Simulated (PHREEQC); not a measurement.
# Reverse-osmosis reject: speciation

Synthetic water in mg/kgw, 20 °C, pH 7.72, pe 9.5: Na 2130; K 261; Ca 393; Mg 14.9; Cl 4270; S(6) as SO4 78.3; Alkalinity as HCO3 0.0616; Ba 2.75; Br 1.12.

Cl is adjusted to close the charge balance.
Valence states are taken as typed.

The numbers come from PHREEQC with the ion-association model, phreeqc.dat.

Each row changes one thing in this solution. Precipitation was switched off in this run.

```json
[
 {"case": "as made", "SO4-2 (mol/kgw)": "0.000588", "CaSO4 (mol/kgw)": "0.000118", "NaSO4- (mol/kgw)": "9.04e-5", "Ba+2 (mol/kgw)": "1.94e-5", "MgSO4 (mol/kgw)": "9.31e-6", "KSO4- (mol/kgw)": "8.34e-6", "SI of Barite (BaSO4)": "+1.01", "SI of Gypsum (CaSO4:2H2O)": "-1.57"},
 {"case": "Br from 1.12 to 2.24 mg/kgw", "SO4-2 (mol/kgw)": "0.000588", "CaSO4 (mol/kgw)": "0.000118", "NaSO4- (mol/kgw)": "9.04e-5", "Ba+2 (mol/kgw)": "1.94e-5", "MgSO4 (mol/kgw)": "9.31e-6", "KSO4- (mol/kgw)": "8.34e-6", "SI of Barite (BaSO4)": "+1.01", "SI of Gypsum (CaSO4:2H2O)": "-1.57"},
 {"case": "all concentrations times 2 at the same typed pH", "SO4-2 (mol/kgw)": "[?]", "CaSO4 (mol/kgw)": "0.000268", "NaSO4- (mol/kgw)": "0.000257", "Ba+2 (mol/kgw)": "[?]", "MgSO4 (mol/kgw)": "2.16e-5", "KSO4- (mol/kgw)": "2.31e-5", "SI of Barite (BaSO4)": "+1.35", "SI of Gypsum (CaSO4:2H2O)": "-1.21"},
 {"case": "pH from 7.72 to 6.72 at the same alkalinity", "SO4-2 (mol/kgw)": "0.000588", "CaSO4 (mol/kgw)": "0.000118", "NaSO4- (mol/kgw)": "9.04e-5", "Ba+2 (mol/kgw)": "1.94e-5", "MgSO4 (mol/kgw)": "9.31e-6", "KSO4- (mol/kgw)": "8.34e-6", "SI of Barite (BaSO4)": "+1.01", "SI of Gypsum (CaSO4:2H2O)": "-1.57"}
]
```

Question: What belongs in the gaps?

Answer: 
- all concentrations times 2 at the same typed pH, SO4-2 (mol/kgw): 0.00106
- all concentrations times 2 at the same typed pH, Ba+2 (mol/kgw): 3.87e-5

Some of these states are supersaturated (in Barite, for instance).
